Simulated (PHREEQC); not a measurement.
PHREEQC input (ion-association model, phreeqc.dat):

```
SOLUTION 1
  temp 20
  units mg/kgw
  pH 3.69
  pe 9.5
  Na 2.85
  K 13.8
  Ca 261
  Mg 7.38
  Cl 49.2 charge
  S(6) 602 as SO4
  Br 1.47
END
```

Output (species under 1e-10 mol/kgw left out):

```
Initial solution 1.

-----------------------------Solution composition------------------------------

	Elements           Molality       Moles

	Br                1.840e-05   1.840e-05
	Ca                6.512e-03   6.512e-03
	Cl                1.844e-03   1.844e-03  Charge balance
	K                 3.529e-04   3.529e-04
	Mg                3.036e-04   3.036e-04
	Na                1.240e-04   1.240e-04
	S(6)              6.267e-03   6.267e-03

----------------------------Description of solution----------------------------

                                       pH  =   3.690
                                       pe  =   9.500
    Specific Conductance (µS/cm,  20°C)  = 1228
                        Density (g/cm³)  =   0.99913
                               Volume (L)  =   1.00182
                        Activity of water  =   1.000
                 Ionic strength (mol/kgw)  =   2.151e-02
                       Mass of water (kg)  =   1.000e+00
                 Total alkalinity (eq/kg)  =  -2.881e-04
                       Temperature (°C)  =  20.00
                  Electrical balance (eq)  =  -9.828e-13
 Percent error, 100*(Cat-|An|)/(Cat+|An|)  =  -0.00
                               Iterations  =   8
                                  Total H  = 1.110127e+02
                                  Total O  = 5.553128e+01

----------------------------Distribution of species----------------------------

                                               Log       Log       Log    mole V
   Species          Molality    Activity  Molality  Activity     Gamma  cm³/mol

   H+              2.300e-04   2.042e-04    -3.638    -3.690    -0.052      0.00
   H2O             5.551e+01   9.998e-01     1.744    -0.000     0.000     18.05
Br            1.840e-05
   Br-             1.840e-05   1.585e-05    -4.735    -4.800    -0.065     24.41
Ca            6.512e-03
   Ca+2            5.126e-03   2.979e-03    -2.290    -2.526    -0.236    -17.88
   CaSO4           1.384e-03   1.391e-03    -2.859    -2.857     0.002      7.30
   CaHSO4+         2.008e-06   1.743e-06    -5.697    -5.759    -0.061     (0)
Cl            1.844e-03
   Cl-             1.844e-03   1.596e-03    -2.734    -2.797    -0.063     18.01
K             3.529e-04
   K+              3.469e-04   2.999e-04    -3.460    -3.523    -0.063      8.93
   KSO4-           6.025e-06   5.261e-06    -5.220    -5.279    -0.059     34.07
Mg            3.036e-04
   Mg+2            2.285e-04   1.344e-04    -3.641    -3.871    -0.230    -21.32
   MgSO4           7.505e-05   7.543e-05    -4.125    -4.122     0.002      5.63
Na            1.240e-04
   Na+             1.224e-04   1.065e-04    -3.912    -3.973    -0.060     -1.59
   NaSO4-          1.615e-06   1.410e-06    -5.792    -5.851    -0.059     14.86
S(6)          6.267e-03
   SO4-2           4.742e-03   2.728e-03    -2.324    -2.564    -0.240     14.21
   CaSO4           1.384e-03   1.391e-03    -2.859    -2.857     0.002      7.30
   MgSO4           7.505e-05   7.543e-05    -4.125    -4.122     0.002      5.63
   HSO4-           5.606e-05   4.867e-05    -4.251    -4.313    -0.061     40.01
   KSO4-           6.025e-06   5.261e-06    -5.220    -5.279    -0.059     34.07
   CaHSO4+         2.008e-06   1.743e-06    -5.697    -5.759    -0.061     (0)
   NaSO4-          1.615e-06   1.410e-06    -5.792    -5.851    -0.059     14.86

------------------------------Saturation indices-------------------------------

  Phase               SI** log IAP   log K(293 K,   1 atm)

  Gypsum           -0.51     -5.09   -4.58  CaSO4:2H2O
  H2(g)           -26.42    -29.51   -3.09  H2
  H2O(g)           -1.63     -0.00    1.63  H2O
  Halite           -8.34     -6.77    1.57  NaCl
  O2(g)           -32.15    -35.01   -2.85  O2
  Sylvite          -7.19     -6.32    0.87  KCl

**For a gas, SI = log10(fugacity). Fugacity = pressure * phi / 1 atm.
  For ideal gases, phi = 1.
```

No solid was allowed to form. Species that the database lacks are ignored. Rows of some solids may be left out of the saturation table.
